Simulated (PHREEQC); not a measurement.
Part of a PHREEQC output (ion-association model, phreeqc.dat) (species under 1e-09 mol/kgw left out):

```
Initial solution 1.

-----------------------------Solution composition------------------------------

	Elements           Molality       Moles

	C(4)              1.303e-05   1.303e-05  Equilibrium with CO2(g)
	F                 3.432e-01   3.432e-01
	N(-3)             1.700e-01   1.700e-01
	Si                2.200e-06   2.200e-06

----------------------------Description of solution----------------------------

                                       pH  =   3.013      Charge balance
                                       pe  =   4.000
    Specific Conductance (µS/cm,  25°C)  = 15610
                        Density (g/cm³)  =   1.00112
                               Volume (L)  =   1.00863
                        Activity of water  =   0.992
                 Ionic strength (mol/kgw)  =   1.712e-01
                       Mass of water (kg)  =   1.000e+00
                 Total alkalinity (eq/kg)  =  -1.732e-01
                       Total CO2 (mol/kg)  =   1.303e-05
                       Temperature (°C)  =  25.00
                  Electrical balance (eq)  =   2.713e-18
 Percent error, 100*(Cat-|An|)/(Cat+|An|)  =   0.00
                               Iterations  =  26
                                  Total H  = 1.118656e+02
                                  Total O  = 5.550624e+01

----------------------------Distribution of species----------------------------

                                               Log       Log       Log    mole V
   Species          Molality    Activity  Molality  Activity     Gamma  cm³/mol

   H+              1.208e-03   9.705e-04    -2.918    -3.013    -0.095      0.00
   H2O             5.551e+01   9.922e-01     1.744    -0.003     0.000     18.07
C(4)          1.303e-05
   CO2             1.302e-05   1.355e-05    -4.885    -4.868     0.017     34.43
   HCO3-           8.152e-09   6.160e-09    -8.089    -8.210    -0.122     25.44
F             3.432e-01
   HF              1.187e-01   1.234e-01    -0.926    -0.909     0.017     12.50
   F-              1.179e-01   8.481e-02    -0.929    -1.072    -0.143     -0.96
   HF2-            5.332e-02   4.016e-02    -1.273    -1.396    -0.123     22.42
   SiF6-2          2.200e-06   6.916e-07    -5.658    -6.160    -0.503     44.01
N(-3)         1.700e-01
   NH4+            1.700e-01   1.183e-01    -0.770    -0.927    -0.158     18.23
   NH3             6.678e-08   6.946e-08    -7.175    -7.158     0.017     24.42
Si            2.200e-06
   SiF6-2          2.200e-06   6.916e-07    -5.658    -6.160    -0.503     44.01

------------------------------Saturation indices-------------------------------

  Phase               SI** log IAP   log K(298 K,   1 atm)

  Chalcedony      -14.31    -17.87   -3.55  SiO2
  CO2(g)           -3.40     -4.87   -1.47  CO2	 Pressure   0.0 atm, phi 1.000
  H2(g)           -14.07    -17.18   -3.10  H2
  H2O(g)           -1.51     -0.00    1.50  H2O
  NH3(g)           -8.95     -7.16    1.80  NH3
  O2(g)           -55.14    -58.03   -2.89  O2
  Quartz          -13.89    -17.87   -3.98  SiO2
  SiO2(a)         -15.15    -17.87   -2.71  SiO2

**For a gas, SI = log10(fugacity). Fugacity = pressure * phi / 1 atm.
  For ideal gases, phi = 1.
```

### Question
What share of the F does its main species hold, and what mean charge does dissolved F carry?

### Answer
HF holds 35 % of the F; over all its species the charge per F is -0.50.

Precipitation was switched off in this run. Species that the database lacks are ignored. SiF6-2 is the database's only silicon fluoride. Rows of some solids may be left out of the saturation table. The pe isn't typed and stays at its default of 4, so the indices of metals, sulfur and redox gases mean little. The printed conductance leaves out ions that have no diffusion coefficient in the database.
